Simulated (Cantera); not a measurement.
A Cantera script and what it prints.

```python
import numpy as np
import cantera as ct

gas_names = """
    O2 SO2
""".split()
cond_names = """
    Fe(a) FeO(s) FeS(c) Fe2O3(s) Fe2S3O12(s) Fe3O4(s)
""".split()


def load(file, names, dense=False):
    # The tables refer to 1 bar. Condensed volumes are neglected.
    table = {s.name: s for s in ct.Species.list_from_file(file)}
    out = []
    for n in names:
        d = dict(table[n].input_data)
        d["thermo"] = dict(d["thermo"], **{"reference-pressure": 1e5})
        if dense:
            d["equation-of-state"] = {"model": "constant-volume", "density": "1e6 g/cm^3"}
        out.append(ct.Species.from_dict(d))
    return out


species = {s.name: s for s in load("nasa_gas.yaml", gas_names) + load("nasa_condensed.yaml", cond_names)}
T = 1025
g = {n: (s.thermo.h(T) - T * s.thermo.s(T)) / (ct.gas_constant * T * np.log(10)) for n, s in species.items()}
valid = cond_names  # the entries whose range holds T


def stable(la, lb):
    # potentials (over RT ln 10) of the two non-metals from log10 p(O2) and log10 p(SO2) in bar
    mu = {}
    mu["O"] = (g["O2"] + la) / 2
    mu["S"] = (g["SO2"] + lb - 2 * mu["O"]) / 1
    cost = {}
    for n in valid:
        c = species[n].composition
        cost[n] = (g[n] - sum(c.get(e, 0) * m for e, m in mu.items())) / c["Fe"]
    return min(cost, key=cost.get)


results = []
for lb in [0, -1.2, -2.4, -3.6, -4.8, -6, -7.2, -8.4, -9.6, -10.8, -12]:
    row = [stable(la, lb) for la in [-19, -17.7, -16.5, -15.2, -13.9, -12.7, -11.4, -10.1, -8.9, -7.6, -6.3, -5.1, -3.8, -2.5, -1.3, 0]]
    results.append(row)
    print(f"{lb:6.1f}  " + " ".join(f"{valid.index(n):x}" for n in row))
print("key: " + ", ".join(f"{i:x} {n}" for i, n in enumerate(valid)))
```

It prints:

```
   0.0  2 2 2 2 2 5 5 5 3 3 3 3 3 3 3 4
  -1.2  2 2 2 2 5 5 5 5 3 3 3 3 3 3 3 3
  -2.4  2 2 2 5 5 5 5 5 3 3 3 3 3 3 3 3
  -3.6  2 2 2 5 5 5 5 5 3 3 3 3 3 3 3 3
  -4.8  2 2 5 5 5 5 5 5 3 3 3 3 3 3 3 3
  -6.0  2 2 5 5 5 5 5 5 3 3 3 3 3 3 3 3
  -7.2  2 1 5 5 5 5 5 5 3 3 3 3 3 3 3 3
  -8.4  1 1 5 5 5 5 5 5 3 3 3 3 3 3 3 3
  -9.6  1 1 5 5 5 5 5 5 3 3 3 3 3 3 3 3
 -10.8  1 1 5 5 5 5 5 5 3 3 3 3 3 3 3 3
 -12.0  1 1 5 5 5 5 5 5 3 3 3 3 3 3 3 3
key: 0 Fe(a), 1 FeO(s), 2 FeS(c), 3 Fe2O3(s), 4 Fe2S3O12(s), 5 Fe3O4(s)
```

Cantera with NASA thermochemical tables; ideal gases at 1 bar, condensed phases pure. FeO, FeS: taken at fixed stoichiometry. Part of the grid cannot be reached: there another gas would pass 10 bar, or a non-metal would condense.
